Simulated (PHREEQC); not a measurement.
Part of a PHREEQC output (ion-association model, phreeqc.dat) (species under 1e-09 mol/kgw left out):

```
Initial solution 1.

-----------------------------Solution composition------------------------------

	Elements           Molality       Moles

	Br                1.480e-02   1.480e-02
	Cd                7.400e-03   7.400e-03
	F                 2.000e-02   2.000e-02
	Na                1.000e-02   1.000e-02

----------------------------Description of solution----------------------------

                                       pH  =   3.231      Charge balance
                                       pe  =   4.000
    Specific Conductance (µS/cm,  35°C)  = 2776
                        Density (g/cm³)  =   0.99633
                               Volume (L)  =   1.00633
                        Activity of water  =   0.999
                 Ionic strength (mol/kgw)  =   2.544e-02
                       Mass of water (kg)  =   1.000e+00
                 Total alkalinity (eq/kg)  =  -1.000e-02
                       Temperature (°C)  =  35.00
                  Electrical balance (eq)  =  -5.802e-14
 Percent error, 100*(Cat-|An|)/(Cat+|An|)  =  -0.00
                               Iterations  =   7
                                  Total H  = 1.110224e+02
                                  Total O  = 5.550622e+01

----------------------------Distribution of species----------------------------

                                               Log       Log       Log    mole V
   Species          Molality    Activity  Molality  Activity     Gamma  cm³/mol

   H+              6.691e-04   5.879e-04    -3.174    -3.231    -0.056      0.00
   H2O             5.551e+01   9.992e-01     1.744    -0.000     0.000     18.12
Br            1.480e-02
   Br-             1.129e-02   9.577e-03    -1.947    -2.019    -0.072     25.03
   CdBr+           3.214e-03   2.752e-03    -2.493    -2.560    -0.067     (0)
   CdBr2           1.471e-04   1.480e-04    -3.832    -3.830     0.003     (0)
Cd            7.400e-03
   Cd+2            3.780e-03   2.031e-03    -2.423    -2.692    -0.270    -18.01
   CdBr+           3.214e-03   2.752e-03    -2.493    -2.560    -0.067     (0)
   CdF+            2.541e-04   2.176e-04    -3.595    -3.662    -0.067     (0)
   CdBr2           1.471e-04   1.480e-04    -3.832    -3.830     0.003     (0)
   CdF2            4.624e-06   4.651e-06    -5.335    -5.332     0.003     (0)
F             2.000e-02
   F-              9.997e-03   8.510e-03    -2.000    -2.070    -0.070     -1.16
   HF              8.964e-03   9.016e-03    -2.048    -2.045     0.003     12.90
   HF2-            3.672e-04   3.144e-04    -3.435    -3.503    -0.067     22.54
   CdF+            2.541e-04   2.176e-04    -3.595    -3.662    -0.067     (0)
   NaF             4.164e-05   4.188e-05    -4.380    -4.378     0.003      7.59
   CdF2            4.624e-06   4.651e-06    -5.335    -5.332     0.003     (0)
Na            1.000e-02
   Na+             9.958e-03   8.553e-03    -2.002    -2.068    -0.066     -0.84
   NaF             4.164e-05   4.188e-05    -4.380    -4.378     0.003      7.59

------------------------------Saturation indices-------------------------------

  Phase               SI** log IAP   log K(308 K,   1 atm)

  Cd(OH)2          -9.88      3.77   13.65  Cd(OH)2
  H2(g)           -14.53    -17.65   -3.12  H2
  H2O(g)           -1.26     -0.00    1.26  H2O
  O2(g)           -50.99    -53.95   -2.96  O2

**For a gas, SI = log10(fugacity). Fugacity = pressure * phi / 1 atm.
  For ideal gases, phi = 1.
```

Question: What share of the Cd does its main species hold, and what mean charge does dissolved Cd carry?

Answer: Cd+2 holds 51 % of the Cd; over all its species the charge per Cd is 1.49.

Precipitation was switched off in this run. Rows of some solids may be left out of the saturation table. The pe isn't typed and stays at its default of 4, so the indices of metals, sulfur and redox gases mean little. The printed conductance leaves out ions that have no diffusion coefficient in the database. Solids whose constants lack an enthalpy keep their 25 °C log K in the table.
